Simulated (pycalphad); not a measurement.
CALPHAD calculation (pycalphad, COST 507 light-alloy database (1999)), 1 atm. These are 1990s assessments: newer ones move some temperatures and phases. Kinetics are ignored, which matters at the lower temperatures.

Which phases does B-66 at.% C hold at 1433 K, with what compositions and amounts?

B4C with 20.0 at.% C and GRAPHITE with 99.88 at.% C. The lever rule gives (66 − 20.0)/(99.9 − 20.0) = 0.58 of GRAPHITE and 0.42 of B4C.

Which phases does B-6 at.% C hold at 1527 K, with what compositions and amounts?

BETA_RHOMBO_B with 0.94 at.% C and B4C with 9.2 at.% C. The lever rule gives (6 − 0.9)/(9.2 − 0.9) = 0.62 of B4C and 0.38 of BETA_RHOMBO_B.

Which phases does B-82 at.% C hold at 1993 K, with what compositions and amounts?

B4C with 19.8 at.% C and GRAPHITE with 99.29 at.% C. The lever rule gives (82 − 19.8)/(99.3 − 19.8) = 0.78 of GRAPHITE and 0.22 of B4C.

Which phases does B-3 at.% C hold at 593 K, with what compositions and amounts?

BETA_RHOMBO_B with 0.23 at.% C and B4C with 7.1 at.% C. The lever rule gives (3 − 0.2)/(7.1 − 0.2) = 0.40 of B4C and 0.60 of BETA_RHOMBO_B.

Database names, with the compositions (at.%) that they take in these runs: B4C: B 80-93 C 7-20. BETA_RHOMBO_B is β-boron.
